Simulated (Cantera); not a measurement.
A counterflow diffusion flame at 750 Torr, nozzles 20 mm apart: fuel side C₂H₄ = 1 (molar parts) at 600 K, oxidiser side O₂ : N₂ = 0.26 : 0.74 (molar parts) at 600 K, fuel mass flux 0.95 times the oxidiser's; mixture-averaged transport, no radiation.

Model: GRI-Mech 3.0 (53 species, 325 reactions), integrated in Cantera. GRI-Mech 3.0 was tuned for natural gas; its chemistry of ethylene as a main component is partial and can be far from experiment. GRI-Mech 3.0 has no aromatics or soot, which form on the fuel side of real flames. The maximum strain rate includes the flame's own expansion and is several times the mean.

x: mole fraction; the columns are a selection and need not sum to one.

| oxidiser flux (kg/m²/s) | max strain (1/s) | mean strain (1/s) | T max (K) | peak x OH | peak x H | peak x NO | peak x CO | peak x C₂H₂ |
|---|---|---|---|---|---|---|---|---|
| 0.25 | 249 | 42.6 | 2480 | 0.0159 | 0.00812 | 0.00102 | 0.157 | 0.114 |
| 0.42 | 402 | 71.5 | 2454 | 0.0159 | 0.00870 | 0.000847 | 0.151 | 0.114 |
| 0.69 | 638 | 118 | 2431 | 0.0157 | 0.00927 | 0.000740 | 0.146 | 0.113 |
| 1.2 | ? | 204 | 2408 | 0.0155 | 0.00999 | ? | 0.141 | 0.112 |
| 1.9 | 1640 | 324 | 2384 | 0.0152 | 0.0105 | 0.000572 | 0.137 | 0.111 |
| 3.2 | 2670 | 545 | 2352 | 0.0146 | 0.0111 | 0.000476 | 0.132 | 0.109 |
| 5.3 | ? | 903 | 2311 | 0.0138 | 0.0114 | ? | 0.129 | 0.106 |

Problem. Some entries are withheld; supply them.

Solution. 
- 1.2, max strain (1/s): 1070
- 1.2, peak x NO: 0.000650
- 5.3, max strain (1/s): 4260
- 5.3, peak x NO: 0.000372
